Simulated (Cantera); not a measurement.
Input (Python, Cantera) and output of one run.

```python
import numpy as np
import cantera as ct

gas_names = """
    N CrO3 O NO2
""".split()
cond_names = """
    Cr2O3(s) Cr2O3(L) Cr2N(s) CrN(s)
""".split()


# ... load() reads the species with a 1 bar reference pressure and builds the phases ...
species = {s.name: s for s in load("nasa_gas.yaml", gas_names) + load("nasa_condensed.yaml", cond_names)}
# Each term lists the table entries of one substance; the one whose range holds T is used.
reactions = {
    '2 Cr2O3 + N(g) = 2 CrO3(g) + Cr2N':
        [(-2, ['Cr2O3(s)', 'Cr2O3(L)']), (-1, ['N']), (2, ['CrO3']), (1, ['Cr2N(s)'])],
    'CrN + 5 O(g) = NO2(g) + CrO3(g)':
        [(-1, ['CrN(s)']), (-5, ['O']), (1, ['NO2']), (1, ['CrO3'])],
}


def pick(names, T):
    return next(species[n] for n in names if species[n].thermo.min_temp <= T <= species[n].thermo.max_temp)


results = []
for label, terms in reactions.items():
    print(label)
    print("     T/K   dH/kJ  dS/(J/K)   dG/kJ   log10 K")
    for T in [300, 873, 973, 1073, 1173, 1273, 1373, 1473, 1573, 1673, 1773]:
        used = [(nu, pick(names, T)) for nu, names in terms]
        dH = sum(nu * s.thermo.h(T) for nu, s in used) / 1e6
        dS = sum(nu * s.thermo.s(T) for nu, s in used) / 1e3
        dG = dH - T * dS / 1e3
        logK = -dG * 1e6 / (ct.gas_constant * T * np.log(10))
        results.append((label, T, dH, dS, dG, logK, [s.name for _, s in used]))
        print(f"{T:8g} {dH:8.1f} {dS:8.1f} {dG:8.1f} {logK:8.2f}")
```

It prints:

```
2 Cr2O3 + N(g) = 2 CrO3(g) + Cr2N
     T/K   dH/kJ  dS/(J/K)   dG/kJ   log10 K
     300   1086.1    283.9   1000.9  -174.27
     873   1062.8    236.7    856.2   -51.23
     973   1060.0    233.7    832.7   -44.70
    1073   1057.4    231.1    809.4   -39.40
    1173   1054.9    228.9    786.4   -35.02
    1273   1052.6    227.0    763.6   -31.33
    1373   1050.4    225.4    741.0   -28.19
    1473   1048.4    223.9    718.6   -25.48
    1573   1046.5    222.7    696.2   -23.12
    1673   1044.7    221.6    674.0   -21.04
    1773   1043.0    220.6    651.9   -19.21
CrN + 5 O(g) = NO2(g) + CrO3(g)
     T/K   dH/kJ  dS/(J/K)   dG/kJ   log10 K
     300  -1387.4   -336.6  -1286.4   223.98
     873  -1410.7   -383.6  -1075.8    64.37
     973  -1413.4   -386.5  -1037.3    55.69
    1073  -1415.9   -389.0   -998.5    48.61
    1173  -1418.4   -391.2   -959.5    42.73
    1273  -1420.9   -393.2   -920.3    37.76
    1373  -1423.2   -395.0   -880.9    33.51
    1473  -1425.6   -396.7   -841.3    29.83
    1573  -1427.9   -398.2   -801.6    26.62
    1673  -1430.3   -399.6   -761.7    23.78
    1773  -1432.6   -401.0   -721.6    21.26
```

Source: NASA polynomial tables (part measured, part estimated), evaluated in Cantera. Condensed species are held in their standard states even where they would react or evaporate.
